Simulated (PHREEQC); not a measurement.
A solution holds 2.5 mol/kgw CaCl2, 1.4 mol/kgw MnCl2 and 0.25 mol/kgw MgCl2, at 25 °C. Closed to the air; pH follows from the charge balance.

Model: Pitzer model, pitzer.dat, run in PHREEQC.

Give the saturation index SI = log(IAP/K) of Bischofite (MgCl2:6H2O), MgCl2_4H2O (MgCl2:4H2O), before anything precipitates. Which could form?

Bischofite -2.95; MgCl2_4H2O -4.94. All of them are undersaturated. (pH 4.56.)

In brines, pH and single-ion activities rest on the MacInnes convention.
